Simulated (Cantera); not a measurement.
A freely propagating, adiabatic, planar premixed flame of 5.13 % C2H6, 20.0 % O2, 74.9 % N2, equivalence ratio 0.90, unburnt at 523 K and 383 Torr; multicomponent transport, grid criteria slope 0.08 and curve 0.16, no radiation.

Model: GRI-Mech 3.0 (53 species, 325 reactions), integrated in Cantera. Burning velocities carry a grid error of a few per cent, more on coarse grids.

Task: Predict: laminar burning velocity; thermal thickness; peak x(H2O2); peak x(C2H4); peak x(C2H2).

Result: 
| Quantity | Value |
|---|---|
| laminar burning velocity | 114 cm/s |
| thermal thickness | 0.583 mm |
| peak x(H2O2) | 4.49e-5 |
| peak x(C2H4) | 0.00480 |
| peak x(C2H2) | 0.000707 |
